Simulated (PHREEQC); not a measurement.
PHREEQC input (ion-association model, wateq4f.dat):

```
SOLUTION 1
  temp 80
  units mol/kgw
  pH 7 charge
  Se(6) 0.048
  N(-3) 0.064
  Cl 0.0124
  Ca 0.0062
END
```

Output (species under 1e-12 mol/kgw left out):

```
Initial solution 1.

-----------------------------Solution composition------------------------------

	Elements           Molality       Moles

	Ca                6.200e-03   6.200e-03
	Cl                1.240e-02   1.240e-02
	N(-3)             6.400e-02   6.400e-02
	Se(6)             4.800e-02   4.800e-02

----------------------------Description of solution----------------------------

                                       pH  =   2.002      Charge balance
                                       pe  =   4.000
                        Activity of water  =   0.998
                 Ionic strength (mol/kgw)  =   1.235e-01
                       Mass of water (kg)  =   1.000e+00
                 Total alkalinity (eq/kg)  =  -3.200e-02
                       Temperature (°C)  =  80.00
                  Electrical balance (eq)  =  -2.082e-17
 Percent error, 100*(Cat-|An|)/(Cat+|An|)  =  -0.00
                               Iterations  =  10
                                  Total H  = 1.113004e+02
                                  Total O  = 5.569822e+01

----------------------------Distribution of species----------------------------

                                               Log       Log       Log    mole V
   Species          Molality    Activity  Molality  Activity     Gamma  cm³/mol

   H+              1.246e-02   9.964e-03    -1.905    -2.002    -0.097      0.00
   OH-             3.390e-11   2.446e-11   -10.470   -10.612    -0.142     (0)
   H2O             5.551e+01   9.976e-01     1.744    -0.001     0.000     18.54
Ca            6.200e-03
   Ca+2            6.200e-03   2.038e-03    -2.208    -2.691    -0.483     (0)
Cl            1.240e-02
   Cl-             1.240e-02   8.985e-03    -1.907    -2.046    -0.140     (0)
N(-3)         6.400e-02
   NH4+            6.400e-02   4.773e-02    -1.194    -1.321    -0.127     (0)
   NH3             7.081e-08   7.081e-08    -7.150    -7.150     0.000     (0)
Se(6)         4.800e-02
   SeO4-2          2.846e-02   8.805e-03    -1.546    -2.055    -0.509     (0)
   HSeO4-          1.954e-02   1.458e-02    -1.709    -1.836    -0.127     (0)

------------------------------Saturation indices-------------------------------

  Phase               SI** log IAP   log K(353 K,   1 atm)

  H2(g)           -12.00    -15.35   -3.35  H2
  H2O(g)           -0.31     -0.00    0.31  H2O
  NH3(g)           -7.99     -7.15    0.84  NH3
  O2(g)           -43.58    -46.69   -3.11  O2
  Portlandite     -17.95      1.31   19.26  Ca(OH)2

**For a gas, SI = log10(fugacity). Fugacity = pressure * phi / 1 atm.
  For ideal gases, phi = 1.
```

No solid was allowed to form. Complexes and solids missing from the database can't appear. At this temperature some constants are extrapolated from 25 °C, and those without enthalpy data are left unchanged. Rows of some solids may be left out of the saturation table. The pe isn't typed and stays at its default of 4, so the indices of metals, sulfur and redox gases mean little. Solids whose constants lack an enthalpy keep their 25 °C log K in the table.
